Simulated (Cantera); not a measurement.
An adiabatic, constant-volume homogeneous reactor starts with C2H4 : O2 : N2 = 1 : 1.88 : 10.9 (molar parts), equivalence ratio 1.6, at 1148 K and 29.0 bar. Integrator tolerance rtol = 1e-08.

Cantera simulation using GRI-Mech 3.0 (53 species, 325 reactions); the numbers are that mechanism's predictions, not measurements. GRI-Mech 3.0 was tuned for natural gas; its chemistry of ethylene as a main component is partial and can be far from experiment. The pressure lies above the range GRI-Mech 3.0 was tuned for (to about 10 atm).

Task: What does this change do: initial temperature 1148 to 1300 K?

Result: 
| quantity | before | after |
|---|---|---|
| time of steepest temperature rise | 3.24 ms | 0.136 ms |
| temperature at 0.500 s | 2779 K | 2899 K |
| equilibrium temperature | 2779 K | 2899 K |
| x(C2H4) at 0.500 s | <1e-12 (gas-phase equilibrium <1e-12) | <1e-12 (gas-phase equilibrium <1e-12) |
| x(O2) at 0.500 s | 1.99e-5 (gas-phase equilibrium 1.99e-5) | 5.39e-5 (gas-phase equilibrium 5.39e-5) |
| x(CH3) at 0.500 s | 5.23e-10 (gas-phase equilibrium 5.76e-10) | 4.57e-10 (gas-phase equilibrium 5.06e-10) |
| x(CO2) at 0.500 s | 0.0292 (gas-phase equilibrium 0.0292) | 0.0285 (gas-phase equilibrium 0.0285) |
| x(CO) at 0.500 s | 0.105 (gas-phase equilibrium 0.105) | 0.105 (gas-phase equilibrium 0.105) |
| x(HO2) at 0.500 s | 7.27e-8 (gas-phase equilibrium 7.27e-8) | 1.91e-7 (gas-phase equilibrium 1.91e-7) |
| x(OH) at 0.500 s | 0.000990 (gas-phase equilibrium 0.000990) | 0.00173 (gas-phase equilibrium 0.00173) |

Task: What does this change do: constant pressure in place of constant volume?

Result: 
```
quantity                                                              before                                      after
---------------------------------  -----------------------------------------  -----------------------------------------
time of steepest temperature rise                                    3.24 ms                                    3.25 ms
temperature at 0.500 s                                                2779 K                                     2429 K
equilibrium temperature                                               2779 K                                     2429 K
x(C2H4) at 0.500 s                     <1e-12 (gas-phase equilibrium <1e-12)      <1e-12 (gas-phase equilibrium <1e-12)
x(O2) at 0.500 s                     1.99e-5 (gas-phase equilibrium 1.99e-5)    2.03e-6 (gas-phase equilibrium 2.03e-6)
x(CH3) at 0.500 s                  5.23e-10 (gas-phase equilibrium 5.76e-10)  1.33e-10 (gas-phase equilibrium 1.46e-10)
x(CO2) at 0.500 s                      0.0292 (gas-phase equilibrium 0.0292)      0.0314 (gas-phase equilibrium 0.0314)
x(CO) at 0.500 s                         0.105 (gas-phase equilibrium 0.105)        0.103 (gas-phase equilibrium 0.103)
x(HO2) at 0.500 s                    7.27e-8 (gas-phase equilibrium 7.27e-8)    4.41e-9 (gas-phase equilibrium 4.41e-9)
x(OH) at 0.500 s                   0.000990 (gas-phase equilibrium 0.000990)  0.000257 (gas-phase equilibrium 0.000257)
```
